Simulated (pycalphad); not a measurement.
**Effect of Mn content in Si-Mn**

Computed with pycalphad from the COST 507 light-alloy database (1999), at 1 atm. These are 1990s assessments: newer ones move some temperatures and phases. Phase fractions are per mole of atoms. Kinetics are ignored, which matters at the lower temperatures.

```csv
alloy,liquidus (K),first solid,solidus (K),phases at 625 K
Si-42.9Mn (wt.%),1489,DIAMOND_A4,1417,"MN11SI19 0.76, DIAMOND_A4 0.24"
Si-70.93Mn (wt.%),…,…,…,…
Si-90.67Mn (wt.%),1347,CUB_A13,1313,"MN9SI2 0.70, MN6SI 0.30"
```

Problem. What belongs in the gaps?

Solution. 
- Si-70.93Mn (wt.%), liquidus (K): 1519
- Si-70.93Mn (wt.%), first solid: MNSI
- Si-70.93Mn (wt.%), solidus (K): 1513
- Si-70.93Mn (wt.%), phases at 625 K: MNSI 0.56, MN5SI3 0.44

Database names, with the compositions (at.%) that they take in these runs: MN11SI19: Si 63 Mn 37; MNSI: Si 50 Mn 50; MN5SI3: Mn 62 Si 38; MN9SI2: Mn 82 Si 18; MN6SI: Mn 85 Si 15. DIAMOND_A4 is diamond (Si); CUB_A13 is β-Mn.
